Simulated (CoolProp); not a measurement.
A single-stage vapour-compression cycle with the fluid: evaporating at 284.15 K (dew point), condensing at 344.15 K (bubble point), superheat 8 K, subcooling 2 K, compressor efficiency 0.75, no pressure losses. The same conditions are run with several fluids, on thermodynamics alone (safety and materials aside).

The numbers come from the reference Helmholtz-energy equation of state of each fluid (R115: Lemmon 2016; n-hexane: Thol 2019; CF3OCH3 (HFE-143m): Akasaka 2012; the fluoroketone C6F12O (FK-5-1-12): McLinden 2015; sulfur dioxide: Gao 2016; c-C4F8 (RC318): Platzer 1990) in CoolProp. The equations of Platzer and Polt are older, rougher fits.

```csv
fluid,cooling COP,pressure ratio,discharge temperature (K),refrigerating effect (kJ/kg),volumetric capacity (kJ/m³)
R115,1.63,4.23,351.8,39.1,?
n-hexane,2.77,10.3,?,253,95.8
CF3OCH3 (HFE-143m),2.35,4.91,360.4,?,1850
the fluoroketone C6F12O (FK-5-1-12),1.95,9.48,344.2,40.8,117
sulfur dioxide,?,6.08,?,293,?
c-C4F8 (RC318),2.00,5.62,344.2,49.4,845
```

### Question
Some entries are withheld; supply them.

### Answer

- R115, volumetric capacity (kJ/m³): 1770
- n-hexane, discharge temperature (K): 347.0
- CF3OCH3 (HFE-143m), refrigerating effect (kJ/kg): 108
- sulfur dioxide, cooling COP: 2.81
- sulfur dioxide, discharge temperature (K): 456.7
- sulfur dioxide, volumetric capacity (kJ/m³): 1930

The compression ends wet for: the fluoroketone C6F12O (FK-5-1-12); c-C4F8 (RC318).
